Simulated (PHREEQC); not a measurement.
Part of a PHREEQC output (ion-association model, wateq4f.dat) (species under 1e-09 mol/kgw left out):

```
Initial solution 1.

-----------------------------Solution composition------------------------------

	Elements           Molality       Moles

	Ca                2.800e-03   2.800e-03
	Cl                3.100e-02   3.100e-02
	K                 3.100e-02   3.100e-02
	Na                5.000e-03   5.000e-03
	P                 2.500e-03   2.500e-03
	S(6)              2.800e-03   2.800e-03

----------------------------Description of solution----------------------------

                                       pH  =   8.099      Charge balance
                                       pe  =   4.000
                        Activity of water  =   0.999
                 Ionic strength (mol/kgw)  =   4.594e-02
                       Mass of water (kg)  =   1.000e+00
                 Total alkalinity (eq/kg)  =   2.500e-03
                       Temperature (°C)  =  20.00
                  Electrical balance (eq)  =   4.042e-16
 Percent error, 100*(Cat-|An|)/(Cat+|An|)  =   0.00
                               Iterations  =   9
                                  Total H  = 1.110149e+02
                                  Total O  = 5.552742e+01

----------------------------Distribution of species----------------------------

                                               Log       Log       Log    mole V
   Species          Molality    Activity  Molality  Activity     Gamma  cm³/mol

   OH-             1.041e-06   8.520e-07    -5.983    -6.070    -0.087     (0)
   H+              9.274e-09   7.959e-09    -8.033    -8.099    -0.066      0.00
   H2O             5.551e+01   9.987e-01     1.744    -0.001     0.000     18.05
Ca            2.800e-03
   Ca+2            2.042e-03   9.925e-04    -2.690    -3.003    -0.313     (0)
   CaHPO4          4.116e-04   4.160e-04    -3.386    -3.381     0.005     (0)
   CaSO4           2.087e-04   2.109e-04    -3.681    -3.676     0.005     (0)
   CaPO4-          1.346e-04   1.124e-04    -3.871    -3.949    -0.079     (0)
   CaH2PO4+        3.060e-06   2.553e-06    -5.514    -5.593    -0.079     (0)
   CaOH+           2.464e-08   2.067e-08    -7.608    -7.685    -0.076     (0)
Cl            3.100e-02
   Cl-             3.100e-02   2.541e-02    -1.509    -1.595    -0.086     (0)
K             3.100e-02
   K+              3.073e-02   2.519e-02    -1.512    -1.599    -0.086     (0)
   KSO4-           2.168e-04   1.809e-04    -3.664    -3.743    -0.079     (0)
   KHPO4-          4.949e-05   4.130e-05    -4.306    -4.384    -0.079     (0)
Na            5.000e-03
   Na+             4.965e-03   4.119e-03    -2.304    -2.385    -0.081     (0)
   NaSO4-          2.675e-05   2.232e-05    -4.573    -4.651    -0.079     (0)
   NaHPO4-         8.090e-06   6.751e-06    -5.092    -5.171    -0.079     (0)
P             2.500e-03
   HPO4-2          1.760e-03   8.406e-04    -2.754    -3.075    -0.321     (0)
   CaHPO4          4.116e-04   4.160e-04    -3.386    -3.381     0.005     (0)
   CaPO4-          1.346e-04   1.124e-04    -3.871    -3.949    -0.079     (0)
   H2PO4-          1.329e-04   1.109e-04    -3.877    -3.955    -0.079     (0)
   KHPO4-          4.949e-05   4.130e-05    -4.306    -4.384    -0.079     (0)
   NaHPO4-         8.090e-06   6.751e-06    -5.092    -5.171    -0.079     (0)
   CaH2PO4+        3.060e-06   2.553e-06    -5.514    -5.593    -0.079     (0)
   PO4-3           2.268e-07   4.302e-08    -6.644    -7.366    -0.722     (0)
S(6)          2.800e-03
   SO4-2           2.348e-03   1.117e-03    -2.629    -2.952    -0.323     (0)
   KSO4-           2.168e-04   1.809e-04    -3.664    -3.743    -0.079     (0)
   CaSO4           2.087e-04   2.109e-04    -3.681    -3.676     0.005     (0)
   NaSO4-          2.675e-05   2.232e-05    -4.573    -4.651    -0.079     (0)

------------------------------Saturation indices-------------------------------

  Phase               SI** log IAP   log K(293 K,   1 atm)

  Gypsum           -1.38     -5.96   -4.58  CaSO4:2H2O
  H2(g)           -24.20    -27.33   -3.13  H2
  H2O(g)           -1.64     -0.00    1.64  H2O
  Halite           -5.55     -3.98    1.57  NaCl
  Hydroxyapatite   11.12      8.15   -2.97  Ca5(PO4)3OH
  Mirabilite       -6.38     -7.73   -1.35  Na2SO4:10H2O
  O2(g)           -36.52    -39.37   -2.85  O2
  Portlandite      -9.99     13.19   23.19  Ca(OH)2
  Thenardite       -7.55     -7.72   -0.17  Na2SO4

**For a gas, SI = log10(fugacity). Fugacity = pressure * phi / 1 atm.
  For ideal gases, phi = 1.
```

Task: What share of the P does its main species hold, and what mean charge does dissolved P carry?

Result: HPO4-2 holds 70 % of the P; over all its species the charge per P is -1.54.

Precipitation was switched off in this run. Saturation is exceeded, for instance for Hydroxyapatite; the values hold only as long as no solid forms. H3PO4, which wateq4f.dat lacks, is added to it with the constant of phreeqc.dat. Rows of some solids may be left out of the saturation table. The pe isn't typed and stays at its default of 4, so the indices of metals, sulfur and redox gases mean little.
